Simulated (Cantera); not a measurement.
An isothermal, constant-pressure homogeneous reactor starts with 0.278 % C₂H₄, 0.368 % O₂, 99.4 % N₂, equivalence ratio 2.3, at 1523 K and 9.00 bar.

Computed with Cantera and GRI-Mech 3.0 (53 species, 325 reactions). GRI-Mech 3.0 was tuned for natural gas; its chemistry of ethylene as a main component is partial and can be far from experiment.

Q: Predict: x(C₂H₄) at 6.00 s; x(CO₂) at 6.00 s; x(CH₃) at 6.00 s.

A: 
```json
{
 "x(C₂H₄) at 6.00 s": "2.93e-6 (gas-phase equilibrium <1e-12)",
 "x(CO₂) at 6.00 s": "0.000951 (gas-phase equilibrium 0.000539)",
 "x(CH₃) at 6.00 s": "4.56e-7 (gas-phase equilibrium <1e-12)"
}
```
